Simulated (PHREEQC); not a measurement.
Part of a PHREEQC output (ion-association model, phreeqc.dat) (species under 1e-09 mol/kgw left out):

```
Initial solution 1.

-----------------------------Solution composition------------------------------

	Elements           Molality       Moles

	B                 3.000e-03   3.000e-03
	Cl                1.400e-02   1.400e-02
	K                 1.400e-02   1.400e-02
	Na                1.500e-03   1.500e-03
	P                 1.100e-01   1.100e-01

----------------------------Description of solution----------------------------

                                       pH  =   1.632      Charge balance
                                       pe  =   4.000
    Specific Conductance (µS/cm,  25°C)  = 11024
                        Density (g/cm³)  =   1.00373
                               Volume (L)  =   1.00828
                        Activity of water  =   0.997
                 Ionic strength (mol/kgw)  =   4.260e-02
                       Mass of water (kg)  =   1.000e+00
                 Total alkalinity (eq/kg)  =  -1.085e-01
                       Temperature (°C)  =  25.00
                  Electrical balance (eq)  =   2.726e-11
 Percent error, 100*(Cat-|An|)/(Cat+|An|)  =   0.00
                               Iterations  =  11
                                  Total H  = 1.113499e+02
                                  Total O  = 5.595522e+01

----------------------------Distribution of species----------------------------

                                               Log       Log       Log    mole V
   Species          Molality    Activity  Molality  Activity     Gamma  cm³/mol

   H+              2.710e-02   2.331e-02    -1.567    -1.632    -0.065      0.00
   H2O             5.551e+01   9.971e-01     1.744    -0.001     0.000     18.07
B             3.000e-03
   H3BO3           3.000e-03   3.030e-03    -2.523    -2.519     0.004     39.23
Cl            1.400e-02
   Cl-             1.400e-02   1.154e-02    -1.854    -1.938    -0.084     18.24
K             1.400e-02
   K+              1.400e-02   1.153e-02    -1.854    -1.938    -0.084      9.15
   KHPO4-          1.712e-09   1.434e-09    -8.767    -8.844    -0.077     38.32
Na            1.500e-03
   Na+             1.500e-03   1.251e-03    -2.824    -2.903    -0.079     -1.23
P             1.100e-01
   H3PO4           8.140e-02   8.220e-02    -1.089    -1.085     0.004     47.41
   H2PO4-          2.860e-02   2.395e-02    -1.544    -1.621    -0.077     33.42
   HPO4-2          1.316e-07   6.378e-08    -6.881    -7.195    -0.314      7.37
   KHPO4-          1.712e-09   1.434e-09    -8.767    -8.844    -0.077     38.32

------------------------------Saturation indices-------------------------------

  Phase               SI** log IAP   log K(298 K,   1 atm)

  H2(g)           -11.31    -14.41   -3.10  H2
  H2O(g)           -1.50     -0.00    1.50  H2O
  Halite           -6.41     -4.84    1.57  NaCl
  O2(g)           -60.66    -63.55   -2.89  O2
  Sylvite          -4.78     -3.88    0.90  KCl

**For a gas, SI = log10(fugacity). Fugacity = pressure * phi / 1 atm.
  For ideal gases, phi = 1.
```

What share of the P does its main species hold, and what mean charge does dissolved P carry?

H3PO4 holds 74 % of the P; over all its species the charge per P is -0.26.

No solid was allowed to form. Rows of some solids may be left out of the saturation table. The pe isn't typed and stays at its default of 4, so the indices of metals, sulfur and redox gases mean little.
